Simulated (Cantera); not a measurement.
An adiabatic, constant-pressure homogeneous reactor starts with CH4 : H2 : O2 : N2 = 1 : 0.11 : 2.06 : 18.9 (molar parts), at 1300 K and 7500 Torr. Integrator tolerance rtol = 1e-08.

Cantera simulation using GRI-Mech 3.0 (53 species, 325 reactions); the numbers are that mechanism's predictions, not measurements.

Q: What does this change do: initial temperature 1300 to 1700 K?

A: 
```csv
quantity,before,after
time of steepest temperature rise,1.52 ms,54.7 µs
temperature at 0.200 s,2257 K,2558 K
equilibrium temperature,2257 K,2558 K
x(CH4) at 0.200 s,<1e-12 (gas-phase equilibrium <1e-12),<1e-12 (gas-phase equilibrium <1e-12)
x(H2) at 0.200 s,0.00124 (gas-phase equilibrium 0.00124),0.00358 (gas-phase equilibrium 0.00358)
x(O2) at 0.200 s,0.00150 (gas-phase equilibrium 0.00150),0.00389 (gas-phase equilibrium 0.00389)
x(NO) at 0.200 s,0.00126 (gas-phase equilibrium 0.00126),0.00360 (gas-phase equilibrium 0.00360)
x(CH2O) at 0.200 s,1.53e-11 (gas-phase equilibrium 1.53e-11),1.31e-10 (gas-phase equilibrium 1.31e-10)
x(H2O2) at 0.200 s,4.54e-8 (gas-phase equilibrium 4.54e-8),1.40e-7 (gas-phase equilibrium 1.40e-7)
```
